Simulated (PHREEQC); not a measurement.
Part of a PHREEQC output (ion-association model, wateq4f.dat) (species under 1e-09 mol/kgw left out):

```
Initial solution 1.

-----------------------------Solution composition------------------------------

	Elements           Molality       Moles

	Ca                5.289e-04   5.289e-04
	Cl                6.770e-03   6.770e-03
	Cu(2)             1.668e-03   1.668e-03
	F                 4.264e-05   4.264e-05
	Fe(3)             2.990e-04   2.990e-04
	K                 9.002e-03   9.002e-03
	Mg                1.082e-02   1.082e-02
	Na                7.525e-02   7.525e-02
	S(6)              5.351e-02   5.351e-02
	Zn                2.341e-04   2.341e-04

----------------------------Description of solution----------------------------

                                       pH  =   2.820
                                       pe  =  10.000
                        Activity of water  =   0.997
                 Ionic strength (mol/kgw)  =   1.379e-01
                       Mass of water (kg)  =   1.000e+00
                 Total alkalinity (eq/kg)  =  -4.972e-03
                       Temperature (°C)  =  25.00
                  Electrical balance (eq)  =   2.197e-03
 Percent error, 100*(Cat-|An|)/(Cat+|An|)  =   1.18
                               Iterations  =   8
                                  Total H  = 1.110168e+02
                                  Total O  = 5.572026e+01

----------------------------Distribution of species----------------------------

                                               Log       Log       Log    mole V
   Species          Molality    Activity  Molality  Activity     Gamma  cm³/mol

   H+              1.863e-03   1.514e-03    -2.730    -2.820    -0.090      0.00
   H2O             5.551e+01   9.975e-01     1.744    -0.001     0.000     18.07
Ca            5.289e-04
   Ca+2            2.786e-04   9.936e-05    -3.555    -4.003    -0.448     (0)
   CaSO4           2.474e-04   2.553e-04    -3.607    -3.593     0.014     (0)
   CaHSO4+         2.964e-06   2.264e-06    -5.528    -5.645    -0.117     (0)
   CaF+            5.033e-09   3.877e-09    -8.298    -8.411    -0.113     (0)
Cl            6.770e-03
   Cl-             6.763e-03   5.006e-03    -2.170    -2.301    -0.131     (0)
   CuCl+           5.680e-06   4.237e-06    -5.246    -5.373    -0.127     (0)
   ZnCl+           6.395e-07   4.771e-07    -6.194    -6.321    -0.127     (0)
   FeCl+2          4.730e-07   1.601e-07    -6.325    -6.796    -0.471     (0)
   CuCl2           1.103e-08   1.139e-08    -7.957    -7.943     0.014     (0)
   FeCl2+          4.686e-09   3.579e-09    -8.329    -8.446    -0.117     (0)
   ZnCl2           2.422e-09   2.501e-09    -8.616    -8.602     0.014     (0)
Cu(2)         1.668e-03
   Cu+2            8.611e-04   3.145e-04    -3.065    -3.502    -0.437     (0)
   CuSO4           8.013e-04   8.271e-04    -3.096    -3.082     0.014     (0)
   CuCl+           5.680e-06   4.237e-06    -5.246    -5.373    -0.127     (0)
   CuF+            3.357e-08   2.564e-08    -7.474    -7.591    -0.117     (0)
   CuCl2           1.103e-08   1.139e-08    -7.957    -7.943     0.014     (0)
   CuOH+           2.779e-09   2.073e-09    -8.556    -8.683    -0.127     (0)
F             4.264e-05
   FeF+2           2.222e-05   7.519e-06    -4.653    -5.124    -0.471     (0)
   HF              9.853e-06   1.017e-05    -5.006    -4.993     0.014     (0)
   F-              6.082e-06   4.481e-06    -5.216    -5.349    -0.133     (0)
   FeF2+           1.758e-06   1.341e-06    -5.755    -5.873    -0.118     (0)
   MgF+            7.590e-07   5.728e-07    -6.120    -6.242    -0.122     (0)
   NaF             1.349e-07   1.393e-07    -6.870    -6.856     0.014     (0)
   CuF+            3.357e-08   2.564e-08    -7.474    -7.591    -0.117     (0)
   FeF3            9.227e-09   9.524e-09    -8.035    -8.021     0.014     (0)
   CaF+            5.033e-09   3.877e-09    -8.298    -8.411    -0.113     (0)
   ZnF+            2.934e-09   2.241e-09    -8.533    -8.650    -0.117     (0)
Fe(3)         2.990e-04
   FeSO4+          1.961e-04   1.495e-04    -3.708    -3.825    -0.118     (0)
   Fe(SO4)2-       5.517e-05   4.214e-05    -4.258    -4.375    -0.117     (0)
   FeF+2           2.222e-05   7.519e-06    -4.653    -5.124    -0.471     (0)
   FeOH+2          1.331e-05   4.506e-06    -4.876    -5.346    -0.471     (0)
   Fe+3            6.876e-06   1.059e-06    -5.163    -5.975    -0.813     (0)
   FeHSO4+2        1.781e-06   6.061e-07    -5.749    -6.217    -0.468     (0)
   FeF2+           1.758e-06   1.341e-06    -5.755    -5.873    -0.118     (0)
   Fe(OH)2+        1.279e-06   9.832e-07    -5.893    -6.007    -0.114     (0)
   FeCl+2          4.730e-07   1.601e-07    -6.325    -6.796    -0.471     (0)
   Fe2(OH)2+4      4.070e-08   5.464e-10    -7.390    -9.263    -1.872     (0)
   FeF3            9.227e-09   9.524e-09    -8.035    -8.021     0.014     (0)
   FeCl2+          4.686e-09   3.579e-09    -8.329    -8.446    -0.117     (0)
K             9.002e-03
   K+              8.281e-03   6.129e-03    -2.082    -2.213    -0.131     (0)
   KSO4-           7.215e-04   5.547e-04    -3.142    -3.256    -0.114     (0)
Mg            1.082e-02
   MgSO4           5.659e-03   5.842e-03    -2.247    -2.233     0.014     (0)
   Mg+2            5.158e-03   1.935e-03    -2.288    -2.713    -0.426     (0)
   MgF+            7.590e-07   5.728e-07    -6.120    -6.242    -0.122     (0)
Na            7.525e-02
   Na+             7.071e-02   5.402e-02    -1.150    -1.267    -0.117     (0)
   NaSO4-          4.536e-03   3.487e-03    -2.343    -2.458    -0.114     (0)
   NaF             1.349e-07   1.393e-07    -6.870    -6.856     0.014     (0)
S(6)          5.351e-02
   SO4-2           3.855e-02   1.288e-02    -1.414    -1.890    -0.476     (0)
   MgSO4           5.659e-03   5.842e-03    -2.247    -2.233     0.014     (0)
   NaSO4-          4.536e-03   3.487e-03    -2.343    -2.458    -0.114     (0)
   HSO4-           2.512e-03   1.895e-03    -2.600    -2.722    -0.122     (0)
   CuSO4           8.013e-04   8.271e-04    -3.096    -3.082     0.014     (0)
   KSO4-           7.215e-04   5.547e-04    -3.142    -3.256    -0.114     (0)
   CaSO4           2.474e-04   2.553e-04    -3.607    -3.593     0.014     (0)
   FeSO4+          1.961e-04   1.495e-04    -3.708    -3.825    -0.118     (0)
   ZnSO4           1.036e-04   1.069e-04    -3.985    -3.971     0.014     (0)
   Fe(SO4)2-       5.517e-05   4.214e-05    -4.258    -4.375    -0.117     (0)
   Zn(SO4)2-2      3.289e-05   1.119e-05    -4.483    -4.951    -0.468     (0)
   CaHSO4+         2.964e-06   2.264e-06    -5.528    -5.645    -0.117     (0)
   FeHSO4+2        1.781e-06   6.061e-07    -5.749    -6.217    -0.468     (0)
Zn            2.341e-04
   ZnSO4           1.036e-04   1.069e-04    -3.985    -3.971     0.014     (0)
   Zn+2            9.695e-05   3.541e-05    -4.013    -4.451    -0.437     (0)
   Zn(SO4)2-2      3.289e-05   1.119e-05    -4.483    -4.951    -0.468     (0)
   ZnCl+           6.395e-07   4.771e-07    -6.194    -6.321    -0.127     (0)
   ZnF+            2.934e-09   2.241e-09    -8.533    -8.650    -0.117     (0)
   ZnCl2           2.422e-09   2.501e-09    -8.616    -8.602     0.014     (0)

------------------------------Saturation indices-------------------------------

  Phase               SI** log IAP   log K(298 K,   1 atm)

  Antlerite        -9.41     -1.12    8.29  Cu3(OH)4SO4
  Atacamite        -8.19     -0.85    7.34  Cu2(OH)3Cl
  Bianchite        -4.58     -6.35   -1.76  ZnSO4:6H2O
  Brochantite     -14.33      1.01   15.34  Cu4(OH)6SO4
  Brucite         -13.92      2.92   16.84  Mg(OH)2
  Chalcanthite     -2.76     -5.40   -2.64  CuSO4:5H2O
  Cu(OH)2          -6.50      2.14    8.64  Cu(OH)2
  CuF2            -13.58    -14.20   -0.62  CuF2
  CuF2:2H2O        -9.65    -14.20   -4.55  CuF2:2H2O
  CuOCuSO4        -14.79     -3.26   11.53  CuO:CuSO4
  CuSO4            -8.40     -5.39    3.01  CuSO4
  Epsomite         -2.47     -4.61   -2.14  MgSO4:7H2O
  Fe(OH)2.7Cl.3     3.99      0.95   -3.04  Fe(OH)2.7Cl0.3
  Fe(OH)3(a)       -2.41      2.48    4.89  Fe(OH)3
  Fluorite         -4.10    -14.70  -10.60  CaF2
  Goethite          3.48      2.48   -1.00  FeOOH
  Goslarite        -4.39     -6.35   -1.96  ZnSO4:7H2O
  Gypsum           -1.31     -5.90   -4.58  CaSO4:2H2O
  H2(g)           -25.64    -28.79   -3.15  H2
  H2O(g)           -1.51     -0.00    1.51  H2O
  Halite           -5.15     -3.57    1.58  NaCl
  Hematite          8.97      4.97   -4.01  Fe2O3
  Jarosite(ss)      2.73     -7.10   -9.83  (K0.77Na0.03H0.2)Fe3(SO4)2(OH)6
  Jarosite-K        2.21     -7.00   -9.21  KFe3(SO4)2(OH)6
  Jarosite-Na      -0.78     -6.06   -5.28  NaFe3(SO4)2(OH)6
  JarositeH        -2.22     -7.61   -5.39  (H3O)Fe3(SO4)2(OH)6
  Langite         -15.78      1.01   16.79  Cu4(OH)6SO4:H2O
  Maghemite        -1.42      4.97    6.39  Fe2O3
  Melanothallite  -11.83     -8.10    3.73  CuCl2
  Mirabilite       -3.32     -4.44   -1.11  Na2SO4:10H2O
  O2(g)           -31.91    -34.80   -2.89  O2
  Portlandite     -21.16      1.64   22.80  Ca(OH)2
  Tenorite         -5.48      2.14    7.62  CuO
  Thenardite       -4.25     -4.42   -0.18  Na2SO4
  Zincite(c)       -9.95      1.19   11.14  ZnO
  Zincosite        -9.35     -6.34    3.01  ZnSO4
  Zn(OH)2-a       -11.26      1.19   12.45  Zn(OH)2
  Zn(OH)2-b       -10.56      1.19   11.75  Zn(OH)2
  Zn(OH)2-c       -11.01      1.19   12.20  Zn(OH)2
  Zn(OH)2-e       -10.31      1.19   11.50  Zn(OH)2
  Zn(OH)2-g       -10.52      1.19   11.71  Zn(OH)2
  Zn2(OH)2SO4     -12.65     -5.15    7.50  Zn2(OH)2SO4
  Zn2(OH)3Cl      -17.95     -2.75   15.20  Zn2(OH)3Cl
  Zn3O(SO4)2      -30.51    -11.49   19.02  ZnO:2ZnSO4
  Zn4(OH)6SO4     -31.18     -2.78   28.40  Zn4(OH)6SO4
  Zn5(OH)8Cl2     -42.80     -4.30   38.50  Zn5(OH)8Cl2
  ZnCl2           -16.08     -9.05    7.03  ZnCl2
  ZnF2            -13.63    -15.15   -1.52  ZnF2
  ZnMetal         -50.21    -24.45   25.76  Zn
  ZnO(a)          -10.12      1.19   11.31  ZnO
  ZnSO4:H2O        -5.77     -6.34   -0.57  ZnSO4:H2O

**For a gas, SI = log10(fugacity). Fugacity = pressure * phi / 1 atm.
  For ideal gases, phi = 1.
```

Problem. What share of the Na does its main species hold, and what mean charge does dissolved Na carry?

Solution. Na+ holds 94 % of the Na; over all its species the charge per Na is 0.88.

Precipitation was switched off in this run. The solution is supersaturated, for example in Jarosite-K, Hematite (slow to form), so a real one may precipitate; this is no full list. Species that the database lacks are ignored. Fluoro complexes past AlF4- and FeF3 are missing from the database. Rows of some solids may be left out of the saturation table.
